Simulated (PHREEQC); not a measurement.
Na2HPO4 is added in steps, without added water, to 1 kg of water holding 150 mmol/kgw HF, 0.48 mmol/kgw NH4HF2 and 0.063 mmol/kgw H4SiO4, at 25 °C. Oxygen is held at 0.21 atm. The system is closed to CO2. Solids allowed: SiO2(a). Others were left out.

Base run: PHREEQC, ion-association model, wateq4f.dat. Each further column changes one thing. The table gives HPO4-2 (mol/kgw).

| Na2HPO4 added (mol) | base | HF replaced by NaF at the same molality | NH4HF2 from 0.00048 to 9.6e-05 mol/kgw | HF left out | no solid may form |
|---|---|---|---|---|---|
| 0 | 0 | 0 | 0 | 0 | 0 |
| 0.0375 | 2.25e-6 | 0.0331 | 2.24e-6 | 0.0351 | 2.25e-6 |
| 0.075 | 1.53e-5 | 0.0654 | 1.53e-5 | 0.0686 | 1.53e-5 |
| 0.1125 | 7.67e-5 | 0.0966 | 7.71e-5 | 0.101 | 7.67e-5 |
| 0.15 | 0.00211 | 0.127 | 0.00227 | 0.132 | 0.00211 |
| 0.1875 | 0.0321 | 0.156 | 0.0324 | 0.162 | 0.0321 |
| 0.225 | 0.0631 | 0.184 | 0.0634 | 0.191 | 0.0631 |
| 0.2625 | 0.0933 | 0.212 | 0.0936 | 0.219 | 0.0933 |
| 0.3 | 0.123 | 0.239 | 0.123 | 0.247 | 0.123 |

wateq4f.dat counts part of the HF as a dimer, H2F2, which phreeqc.dat doesn't know; its constant is uncertain. H3PO4, which wateq4f.dat lacks, is added to it with the constant of phreeqc.dat. SiF6-2 is the database's only silicon fluoride. The ionic strength passes 0.7 mol/kgw, the rough limit of the ion-association models, in part of: HF replaced by NaF at the same molality; HF left out.
